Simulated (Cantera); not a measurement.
Input: 1 mol Si, 2.6 mol CO, 2.3 mol H₂, 1.8 mol NH₃, at 1 atm.

Points: T (K) = 823, 923, 1023, 1123, 1223, 1323, 1423, 1523, 1623.

Cantera's Mixture.equilibrate('TP', solver="vcs", rtol=1e-11, max_steps=5000) on the NASA tables stopped like this:

```
ERROR: FAILURE its = 5001!

*******************************************************************************
CanteraError thrown by MultiPhase::equilibrate:
VCS solver failed. Return code: -1
*******************************************************************************
```

Problem. What got this run through?

Solution. Several could match; the one computed here: The failure is numerical, not chemical. The same input converged with solver="gibbs", rtol=1e-10, max_steps=50000, and the result passed a check of the equilibrium conditions:
```
T = 823 K  P = 101325 Pa  gas = 4.924 mol
   x: H2 4.835e-01  CH4 2.210e-01  N2 1.826e-01  H2O 8.955e-02  CO 1.381e-02  CO2 9.250e-03  NH3 3.472e-04  C2H6 2.732e-06
   condensed (mol): C(gr) 1.398  SiO2(Lqz) 1
T = 923 K  P = 101325 Pa  gas = 5.647 mol
   x: H2 6.435e-01  N2 1.593e-01  CH4 9.759e-02  H2O 4.648e-02  CO 4.616e-02  CO2 6.810e-03  NH3 2.108e-04  C2H6 1.257e-06
   condensed (mol): C(gr) 1.75  SiO2(hqz) 1
T = 1023 K  P = 101325 Pa  gas = 6.149 mol
   x: H2 7.189e-01  N2 1.463e-01  CO 7.771e-02  CH4 3.929e-02  H2O 1.549e-02  CO2 2.189e-03  NH3 1.185e-04  HCN 2.412e-06
   condensed (mol): C(gr) 1.867  SiO2(hqz) 1
T = 1123 K  P = 101325 Pa  gas = 6.362 mol
   x: H2 7.480e-01  N2 1.414e-01  CO 8.889e-02  CH4 1.664e-02  H2O 4.446e-03  CO2 4.834e-04  NH3 6.915e-05  HCN 9.735e-06
   condensed (mol): C(gr) 1.925  SiO2(hqz) 1
T = 1223 K  P = 101325 Pa  gas = 6.44 mol
   x: H2 7.594e-01  N2 1.397e-01  CO 9.152e-02  CH4 7.784e-03  H2O 1.415e-03  CO2 1.168e-04  NH3 4.311e-05  HCN 3.117e-05
   condensed (mol): C(gr) 1.96  SiO2(hqz) 1
T = 1323 K  P = 101325 Pa  gas = 6.47 mol
   x: H2 7.641e-01  N2 1.390e-01  CO 9.214e-02  CH4 4.022e-03  H2O 5.230e-04  HCN 8.349e-05  CO2 3.399e-05  NH3 2.860e-05  H 1.377e-06  C2H4 1.038e-06
   condensed (mol): C(gr) 1.977  SiO2(hqz) 1
T = 1423 K  P = 101325 Pa  gas = 6.548 mol
   x: H2 7.588e-01  N2 1.324e-01  CO 1.061e-01  CH4 2.222e-03  H2O 2.518e-04  HCN 1.890e-04  NH3 1.927e-05  CO2 1.554e-05  H 5.748e-06  C2H2,acetylene 2.605e-06  HNC 2.451e-06  C2H4 1.286e-06
   condensed (mol): C(gr) 1.889  SiO2(hqz) 0.9356  Si2N2O(s) 0.03222
T = 1523 K  P = 101325 Pa  gas = 7.205 mol
   x: H2 6.913e-01  CO 2.318e-01  N2 7.515e-02  CH4 1.115e-03  HCN 2.827e-04  H2O 2.368e-04  CO2 2.959e-05  H 1.909e-05  SiO 9.504e-06  NH3 9.235e-06  C2H2,acetylene 8.168e-06  HNC 5.136e-06  C2H4 1.299e-06
   condensed (mol): C(gr) 0.9193  SiO2(hqz) 0.285  Si2N2O(s) 0.3574
T = 1623 K  P = 101325 Pa  gas = 7.495 mol
   x: H2 6.654e-01  CO 2.800e-01  N2 5.319e-02  CH4 6.651e-04  HCN 4.430e-04  H2O 1.430e-04  SiO 9.260e-05  H 5.601e-05  C2H2,acetylene 2.319e-05  CO2 1.940e-05  HNC 1.081e-05  NH3 5.577e-06  C2H4 1.427e-06  CH3 1.140e-06
   condensed (mol): C(gr) 0.4928  Si2N2O(s) 0.4997
```

The gas is ideal and each condensed phase is pure. Mutual solubility and eutectic melting of coexisting phases are not modelled. The tables hold silica as quartz up to 1696 K and as liquid above; real silica turns to tridymite and cristobalite and melts near 1996 K.
